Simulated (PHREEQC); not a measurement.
Predominance of Pb at 25 °C: total Pb 0.0007 mol/kgw, in an inert sodium salt; pH is set by adding NaOH or an inert acid, and the ionic strength runs from 0.10 to 0.54 mol/kgw over the map. No CO2 enters from the air. The second axis is log10 of total F in mol/kgw; Pb is present as Pb, under 0.21 atm of O2. Solids allowed: PbF2, Litharge. Others were left out.  Each point names the form that holds most of the Pb.

Computed with PHREEQC (ion-association model, wateq4f.dat).

```
log total F | pH from 1 to 9 in steps of 0.67
    -1 | a a a c c c c c c c c c b
 -1.33 | a a a a c c c c c c c b b
 -1.67 | a a a a a a a a a a a b b
    -2 | a a a a a a a a a a a b b
 -2.33 | a a a a a a a a a a a b b
 -2.67 | a a a a a a a a a a a b b
    -3 | a a a a a a a a a a a b b
 -3.33 | a a a a a a a a a a a b b
 -3.67 | a a a a a a a a a a a b b
    -4 | a a a a a a a a a a a b b
 -4.33 | a a a a a a a a a a a b b
 -4.67 | a a a a a a a a a a a b b
    -5 | a a a a a a a a a a a b b
```

Key: a = Pb+2, b = Pb3(OH)4+2, c = PbF2 (solid).

Phases and species missing from the database can't appear, and slow reactions may keep a real system off this map.
